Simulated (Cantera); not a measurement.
Input (Python, Cantera):

```python
import numpy as np
import cantera as ct

gas = ct.Solution("gri30.yaml")
gas.TPX = 325, 1100000, {'C2H4': 1, 'O2': 3.8, 'N2': 14.3}
inlet = ct.Reservoir(gas, clone=True)
gas.equilibrate("HP")  # start burning
reactor = ct.IdealGasConstPressureReactor(gas, energy="on", clone=False)
exhaust = ct.Reservoir(gas, clone=True)
tau = [0.23, 0.082, 0.03, 0.011, 0.0039, 0.0014, 0.00051, 0.00018, 6.6e-05][0]
for a, b in ((inlet, reactor), (reactor, exhaust)):
    ct.MassFlowController(a, b, mdot=lambda t: reactor.mass / tau)
net = ct.ReactorNet([reactor])
show = ['C2H4', 'O2', 'H', 'C2H', 'H2O']

rows = []
print(f"{'tau/s':>10s}{'T/K':>9s}" + "".join(f"{s:>11s}" for s in show))
for tau in [0.23, 0.082, 0.03, 0.011, 0.0039, 0.0014, 0.00051, 0.00018, 6.6e-05]:
    net.initial_time = 0.0
    net.advance(30 * tau)
    before = gas.X
    net.advance(40 * tau)
    drift = np.max(np.abs(gas.X - before) / (gas.X + 1e-9))
    rows.append([gas.T, *gas[show].X, drift])
    print(f"{tau:10.3e}{gas.T:9.1f}" + "".join(f"{x:11.3e}" for x in gas[show].X))
```

It prints:

```
     tau/s      T/K       C2H4         O2          H        C2H        H2O
 2.300e-01   2184.1  1.700e-07  4.029e-02  2.030e-05  7.330e-10  1.036e-01
 8.200e-02   2186.1  4.645e-07  4.088e-02  2.136e-05  2.010e-09  1.035e-01
 3.000e-02   2187.0  1.224e-06  4.135e-02  2.357e-05  5.297e-09  1.035e-01
 1.100e-02   2185.6  3.123e-06  4.172e-02  2.902e-05  1.344e-08  1.034e-01
 3.900e-03   2180.1  7.688e-06  4.210e-02  4.414e-05  3.255e-08  1.031e-01
 1.400e-03   2167.8  1.709e-05  4.269e-02  8.388e-05  6.970e-08  1.026e-01
 5.100e-04   2144.8  3.498e-05  4.377e-02  1.805e-04  1.327e-07  1.017e-01
 1.800e-04   2103.8  7.154e-05  4.579e-02  4.050e-04  2.348e-07  1.003e-01
 6.600e-05   2039.5  1.483e-04  4.928e-02  8.208e-04  3.727e-07  9.832e-02
```

Model: GRI-Mech 3.0 (53 species, 325 reactions), integrated in Cantera. GRI-Mech 3.0 was tuned for natural gas; its chemistry of ethylene as a main component is partial and can be far from experiment.
